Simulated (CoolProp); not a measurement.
CF3OCH3 (HFE-143m) along the isotherm 386.3 K: fugacity coefficient from the reference equation and from simpler models built on Tc = 377.9 K, pc = 3645 kPa, ω = 0.289; each cubic takes its own stable root.

The numbers come from the reference Helmholtz-energy equation of state, Akasaka 2012 in CoolProp.

| p (kPa) | phase | reference | van der Waals | Redlich-Kwong | Soave-Redlich-Kwong | Peng-Robinson |
|---|---|---|---|---|---|---|
| 140 | gas | 0.9869 | 0.9892 | 0.9877 | 0.9879 | 0.9865 |
| 280 | gas | 0.9738 | 0.9784 | 0.9755 | 0.9758 | 0.9730 |
| 421 | gas | 0.9608 | 0.9676 | 0.9633 | 0.9638 | 0.9596 |
| 561 | gas | 0.9479 | 0.9568 | 0.9512 | 0.9518 | 0.9464 |
| 701 | gas | 0.9351 | 0.9461 | 0.9392 | 0.9399 | 0.9332 |
| 841 | gas | 0.9223 | 0.9354 | 0.9272 | 0.9281 | 0.9202 |
| 981 | gas | 0.9096 | 0.9247 | 0.9153 | 0.9163 | 0.9072 |
| 1120 | gas | 0.8971 | 0.9141 | 0.9035 | 0.9047 | 0.8944 |
| 1260 | gas | 0.8845 | 0.9034 | 0.8917 | 0.8930 | 0.8817 |
| 1400 | gas | 0.8720 | 0.8927 | 0.8799 | 0.8813 | 0.8690 |
| 1540 | gas | 0.8596 | 0.8820 | 0.8681 | 0.8697 | 0.8563 |
| 1680 | gas | 0.8472 | 0.8713 | 0.8564 | 0.8581 | 0.8438 |
| 1820 | gas | 0.8349 | 0.8605 | 0.8447 | 0.8466 | 0.8313 |
